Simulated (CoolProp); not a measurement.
The fluid at 298.15 K and 0.236 MPa is throttled through a valve to 0.113 MPa with no heat exchange. The same conditions are run with several fluids, on thermodynamics alone (safety and materials aside).

Model: reference Helmholtz-energy equation of state of each fluid (ammonia: Gao 2020; R1234ze(E): Thol 2016; R115: Lemmon 2016; R410A: Lemmon 2003; CH3F (R41): Lemmon 2006), in CoolProp. Blends and air are pseudo-pure fits.

| fluid | temperature change (K) | final density (kg/m³) |
|---|---|---|
| ammonia | -3.5 | ? |
| R1234ze(E) | ? | 5.39 |
| R115 | ? | ? |
| R410A | -2.5 | 3.39 |
| CH3F (R41) | -2.2 | ? |

Fill in the missing entries.


- ammonia, final density (kg/m³): 0.795
- R1234ze(E), temperature change (K): -2.6
- R115, temperature change (K): -1.7
- R115, final density (kg/m³): 7.23
- CH3F (R41), final density (kg/m³): 1.58
